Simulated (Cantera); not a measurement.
Standard-state values (1 bar) from the NASA 1993 polynomials, evaluated with Cantera. Values are per mole of reaction as written; species without (g) are pure solids or liquids, kept so even where they would boil at 1 bar.

Between 300 and 700 K, where is each reaction favourable under standard conditions?
- 2 NO(g) + 2 Hg(g) ⇌ 2 HgO + N2(g)


- 2 NO(g) + 2 Hg(g) ⇌ 2 HgO + N2(g): ΔG° is -355 kJ at 300 K and -184 kJ at 700 K; it stays negative (K > 1). ΔH° is -475 kJ and ΔS° -416 J/K at 700 K.
